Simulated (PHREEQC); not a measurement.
1 mol of Quartz (SiO2) reacts with 1 kg of water at 40 °C by the database's rate law, with 3.1 m² per mol, salt factor 1. O2 is buffered at 0.21 atm. CO2 is held at log p = -2.5 (atm). Precipitation was switched off in this run.

Base run: PHREEQC, ion-association model, phreeqc.dat. Each further column changes one thing. The table gives dissolved Si (mol/kgw).

| time (s) | base | surface area ten times larger | temperature from 40 to 55 °C |
|---|---|---|---|
| 375000 | 1.34e-7 | 1.34e-6 | 6.52e-7 |
| 1120000 | 4.03e-7 | 3.98e-6 | 1.95e-6 |
| 1500000 | 5.37e-7 | 5.29e-6 | 2.60e-6 |
| 2250000 | 8.04e-7 | 7.87e-6 | 3.89e-6 |
| 3000000 | 1.07e-6 | 1.04e-5 | 5.17e-6 |
| 3380000 | 1.20e-6 | 1.17e-5 | 5.81e-6 |
| 4120000 | 1.47e-6 | 1.42e-5 | 7.08e-6 |
| 4880000 | 1.74e-6 | 1.66e-5 | 8.35e-6 |
| 5250000 | 1.87e-6 | 1.78e-5 | 8.98e-6 |
| 6000000 | 2.14e-6 | 2.02e-5 | 1.02e-5 |

Constants without temperature data keep their 25 °C values here.
